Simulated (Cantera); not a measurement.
Source: NASA polynomial tables (part measured, part estimated), evaluated in Cantera. Values are per mole of reaction as written; species without (g) are pure solids or liquids, kept so even where they would boil at 1 bar.

### Question
Between 373 and 1123 K, where is each reaction favourable under standard conditions?
- 7 Ti₃O₅ + TiCl₄(g) ⇌ 5 Ti₄O₇ + 2 TiCl₂
- 3 Ti₃O₅ ⇌ TiO(g) + 2 Ti₄O₇

### Answer
- 7 Ti₃O₅ + TiCl₄(g) ⇌ 5 Ti₄O₇ + 2 TiCl₂: ΔG° is -42 kJ at 373 K and 146 kJ at 1123 K; it changes sign between 523 and 673 K. ΔH° is -120 kJ and ΔS° -237 J/K at 1123 K.
- 3 Ti₃O₅ ⇌ TiO(g) + 2 Ti₄O₇: ΔG° is 532 kJ at 373 K and 416 kJ at 1123 K; it stays positive (K < 1). ΔH° is 582 kJ and ΔS° 148 J/K at 1123 K.
